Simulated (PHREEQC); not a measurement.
PHREEQC input (ion-association model, phreeqc.dat):

```
SOLUTION 1
  temp 60
  units mmol/kgw
  pH 7 charge
  Si 1.1
  Na 2.2
END
```

Output (species under 1e-10 mol/kgw left out):

```
Initial solution 1.

-----------------------------Solution composition------------------------------

	Elements           Molality       Moles

	Na                2.200e-03   2.200e-03
	Si                1.100e-03   1.100e-03

----------------------------Description of solution----------------------------

                                       pH  =  10.095      Charge balance
                                       pe  =   4.000
    Specific Conductance (µS/cm,  60°C)  = 664
                        Density (g/cm³)  =   0.98334
                               Volume (L)  =   1.01713
                        Activity of water  =   1.000
                 Ionic strength (mol/kgw)  =   2.206e-03
                       Mass of water (kg)  =   1.000e+00
                 Total alkalinity (eq/kg)  =   2.200e-03
                       Temperature (°C)  =  60.00
                  Electrical balance (eq)  =  -3.313e-14
 Percent error, 100*(Cat-|An|)/(Cat+|An|)  =  -0.00
                               Iterations  =   6
                                  Total H  = 1.110172e+02
                                  Total O  = 5.551189e+01

----------------------------Distribution of species----------------------------

                                               Log       Log       Log    mole V
   Species          Molality    Activity  Molality  Activity     Gamma  cm³/mol

   OH-             1.271e-03   1.202e-03    -2.896    -2.920    -0.024     -3.93
   H2O             5.551e+01   9.999e-01     1.744    -0.000     0.000     18.32
Na            2.200e-03
   Na+             2.200e-03   2.082e-03    -2.658    -2.681    -0.024     -0.26
Si            1.100e-03
   H3SiO4-         9.173e-04   8.677e-04    -3.037    -3.062    -0.024     27.97
   H4SiO4          1.769e-04   1.770e-04    -3.752    -3.752     0.000     50.07
   H2SiO4-2        5.832e-06   4.691e-06    -5.234    -5.329    -0.095     (0)

------------------------------Saturation indices-------------------------------

  Phase               SI** log IAP   log K(333 K,   1 atm)

  Chalcedony       -0.56     -3.75   -3.19  SiO2
  H2(g)           -28.34    -31.48   -3.14  H2
  H2O(g)           -0.71     -0.00    0.71  H2O
  O2(g)           -16.26    -19.32   -3.06  O2
  Quartz           -0.23     -3.75   -3.52  SiO2
  SiO2(a)          -1.30     -3.75   -2.45  SiO2

**For a gas, SI = log10(fugacity). Fugacity = pressure * phi / 1 atm.
  For ideal gases, phi = 1.
```

No solid was allowed to form. Constants without temperature data keep their 25 °C values here. Rows of some solids may be left out of the saturation table. The pe isn't typed and stays at its default of 4, so the indices of metals, sulfur and redox gases mean little. The printed conductance leaves out ions that have no diffusion coefficient in the database. Solids whose constants lack an enthalpy keep their 25 °C log K in the table.
